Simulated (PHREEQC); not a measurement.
PHREEQC input (ion-association model, phreeqc.dat):

```
SOLUTION 1
  temp 73
  units mmol/kgw
  pH 7 charge
  Cl 51.4
  Zn 2.2
  K 47
  S(6) 47
END
```

Output (species under 1e-08 mol/kgw left out):

```
Initial solution 1.

-----------------------------Solution composition------------------------------

	Elements           Molality       Moles

	Cl                5.140e-02   5.140e-02
	K                 4.700e-02   4.700e-02
	S(6)              4.700e-02   4.700e-02
	Zn                2.200e-03   2.200e-03

----------------------------Description of solution----------------------------

                                       pH  =   1.354      Charge balance
                                       pe  =   4.000
    Specific Conductance (µS/cm,  73°C)  = 54806
                        Density (g/cm³)  =   0.98122
                               Volume (L)  =   1.02772
                        Activity of water  =   0.997
                 Ionic strength (mol/kgw)  =   1.116e-01
                       Mass of water (kg)  =   1.000e+00
                 Total alkalinity (eq/kg)  =  -9.400e-02
                       Temperature (°C)  =  73.00
                  Electrical balance (eq)  =   1.099e-14
 Percent error, 100*(Cat-|An|)/(Cat+|An|)  =   0.00
                               Iterations  =   9
                                  Total H  = 1.111064e+02
                                  Total O  = 5.569422e+01

----------------------------Distribution of species----------------------------

                                               Log       Log       Log    mole V
   Species          Molality    Activity  Molality  Activity     Gamma  cm³/mol

   H+              5.487e-02   4.427e-02    -1.261    -1.354    -0.093      0.00
   H2O             5.551e+01   9.966e-01     1.744    -0.001     0.000     18.46
Cl            5.140e-02
   Cl-             5.096e-02   3.766e-02    -1.293    -1.424    -0.131     18.09
   ZnCl+           4.074e-04   3.024e-04    -3.390    -3.519    -0.129     13.56
   ZnCl2           1.372e-05   1.408e-05    -4.863    -4.851     0.011     46.40
   ZnCl3-          1.027e-06   7.624e-07    -5.988    -6.118    -0.129     18.40
   ZnCl4-2         6.038e-08   1.997e-08    -7.219    -7.700    -0.481    149.48
K             4.700e-02
   K+              4.570e-02   3.364e-02    -1.340    -1.473    -0.133     10.20
   KSO4-           1.300e-03   9.935e-04    -2.886    -3.003    -0.117     34.49
S(6)          4.700e-02
   HSO4-           3.913e-02   2.955e-02    -1.408    -1.529    -0.122     41.79
   SO4-2           6.240e-03   2.043e-03    -2.205    -2.690    -0.485     17.26
   KSO4-           1.300e-03   9.935e-04    -2.886    -3.003    -0.117     34.49
   ZnSO4           3.092e-04   3.172e-04    -3.510    -3.499     0.011     17.16
   Zn(SO4)2-2      1.177e-05   3.831e-06    -4.929    -5.417    -0.488     12.23
Zn            2.200e-03
   Zn+2            1.457e-03   4.818e-04    -2.837    -3.317    -0.481    -27.11
   ZnCl+           4.074e-04   3.024e-04    -3.390    -3.519    -0.129     13.56
   ZnSO4           3.092e-04   3.172e-04    -3.510    -3.499     0.011     17.16
   ZnCl2           1.372e-05   1.408e-05    -4.863    -4.851     0.011     46.40
   Zn(SO4)2-2      1.177e-05   3.831e-06    -4.929    -5.417    -0.488     12.23
   ZnCl3-          1.027e-06   7.624e-07    -5.988    -6.118    -0.129     18.40
   ZnCl4-2         6.038e-08   1.997e-08    -7.219    -7.700    -0.481    149.48

------------------------------Saturation indices-------------------------------

  Phase               SI** log IAP   log K(346 K,   1 atm)

  H2(g)           -10.90    -14.04   -3.13  H2
  H2O(g)           -0.46     -0.00    0.46  H2O
  O2(g)           -47.87    -50.97   -3.09  O2
  Sylvite          -4.00     -2.90    1.11  KCl
  Zn(OH)2(e)      -12.11     -0.61   11.50  Zn(OH)2

**For a gas, SI = log10(fugacity). Fugacity = pressure * phi / 1 atm.
  For ideal gases, phi = 1.
```

No solid was allowed to form. At this temperature some constants are extrapolated from 25 °C, and those without enthalpy data are left unchanged. Rows of some solids may be left out of the saturation table. The pe isn't typed and stays at its default of 4, so the indices of metals, sulfur and redox gases mean little. Solids whose constants lack an enthalpy keep their 25 °C log K in the table.
